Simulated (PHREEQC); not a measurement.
Silver or lead bath: an equilibrium model

Solution (25 °C): 0.0014 mol PbCl2 per kg of water. Closed to the air; pH follows from the charge balance.

Equilibrium calculation in PHREEQC: ion-association model, wateq4f.dat.

**Question.** Give the saturation index SI = log(IAP/K) of Pb(OH)2 (Pb(OH)2), Litharge (PbO), Cotunnite (PbCl2), before anything precipitates. Which could form?

**Answer.** Pb(OH)2 -0.46; Litharge -5.03; Cotunnite -3.44. All of them are undersaturated. (pH 5.35.)

A positive SI says that a solid can form, not how fast.
